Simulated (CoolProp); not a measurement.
A single-stage vapour-compression cycle with the fluid: evaporating at 268.15 K (dew point), condensing at 315.15 K (bubble point), superheat 5 K, subcooling 2 K, compressor efficiency 0.9, no pressure losses. The same conditions are run with several fluids, on thermodynamics alone (safety and materials aside).

Values from CoolProp's reference Helmholtz-energy equation of state of each fluid (fluoroethane (R161): Wu 2012; CF3OCH3 (HFE-143m): Akasaka 2012; cis-2-butene: Lemmon 2005; R142b: Lemmon 2006; R124: de Vries 1995; chloromethane (R40): Thol 2014).

| fluid | cooling COP | pressure ratio | discharge temperature (K) | refrigerating effect (kJ/kg) | volumetric capacity (kJ/m³) |
|---|---|---|---|---|---|
| fluoroethane (R161) | 4.15 | 3.88 | 343.2 | 291 | 2470 |
| CF3OCH3 (HFE-143m) | 4.05 | 4.29 | 324.2 | 141 | 1440 |
| cis-2-butene | 4.40 | 4.98 | 330.8 | 330 | 602 |
| R142b | 4.29 | 4.62 | 327.9 | 167 | … |
| R124 | 4.14 | … | 321.1 | 116 | … |
| chloromethane (R40) | 4.32 | 4.25 | 374.1 | 340 | 1730 |

Problem. Complete the blanks.

Solution. 
- R142b, volumetric capacity (kJ/m³): 920
- R124, pressure ratio: 4.66
- R124, volumetric capacity (kJ/m³): 982
